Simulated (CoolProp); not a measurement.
Vapour-liquid equilibrium of R125 (1) + CF3OCH3 (HFE-143m) (2) at 1.22 MPa; x and y are mole fractions of (1).

Model: multi-fluid Helmholtz-energy mixture model, Lemmon 2005 and Akasaka 2012; pair parameters Bell 2016, in CoolProp.

| x | bubble temperature (K) | y at the bubble point | dew temperature at overall composition x (K) | liquid density (mol/L) |
|---|---|---|---|---|
| 0.05 | 324.5 | 0.082 | ___ | 9.896 |
| 0.15 | 320.6 | 0.234 | ___ | 9.961 |
| 0.25 | 316.8 | ___ | 320.2 | 10.02 |
| 0.35 | 313.2 | 0.492 | 317.4 | ___ |
| 0.45 | 309.7 | 0.600 | 314.5 | ___ |
| 0.55 | 306.4 | 0.694 | 311.3 | 10.13 |
| 0.65 | 303.2 | 0.778 | 307.9 | 10.15 |
| 0.75 | 300.3 | 0.851 | ___ | 10.15 |
| 0.85 | 297.5 | 0.916 | 300.3 | 10.15 |
| 0.95 | 294.9 | 0.973 | 296.0 | 10.14 |

Question: Complete the blanks.

Answer: 
- 0.05, dew temperature at overall composition x (K): 325.3
- 0.15, dew temperature at overall composition x (K): 322.8
- 0.25, y at the bubble point: 0.371
- 0.35, liquid density (mol/L): 10.07
- 0.45, liquid density (mol/L): 10.10
- 0.75, dew temperature at overall composition x (K): 304.3

No azeotrope shows between x = 0.05 and 0.95.

Pair parameters are fitted to limited data, so mixtures are less certain than the pure fluids.
